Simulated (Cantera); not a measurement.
# Equilibrium for silicon carbide growth: SiHCl3 + C3H8 + H2

Charge: 1 mol SiHCl3, 0.72 mol C3H8, 20 mol H2.

Method: chemical equilibrium by Gibbs-energy minimisation in Cantera with the NASA 1993 tables (ideal gas, pure condensed phases). Candidate condensed phases: C, C6H6, C7H8, C8H18, Si, SiC; 109 gas species. The tables' values for SiCl3 are old estimates. Rates play no part.

Stable condensed phases:

```
T in K \ P in Pa
            100    200    400    790   1600   3200   6300  13000  25000  50000 100000
   2600       A      A      A      A      A      A      A      A      B      B      B
   2450       A      A      A      A      A      A      B      B      B      B      B
   2300       A      A      A      B      B      B      B      B      B      B      B
   2150       B      B      B      B      B      B      B      B      B      B      B
   2000       B      B      B      B      B      B      B      B      B      B      B
   1850       B      B      B      B      B      B      B      B      B      B      B
   1700       B      B      B      B      B      B      B      B      B      B      B
   1550       B      B      B      B      B      B      B      B      B      B      B
   1400       B      B      B      B      B      B      B      B      B      B      B
   1250       B      B      B      B      B      B      B      B      B      B      B
   1100       B      B      B      B      B      B      B      B      B      B      B
    950       B      B      B      B      B      B      B      B      B      B      C
```

A: C; B: C + SiC; C: SiC.
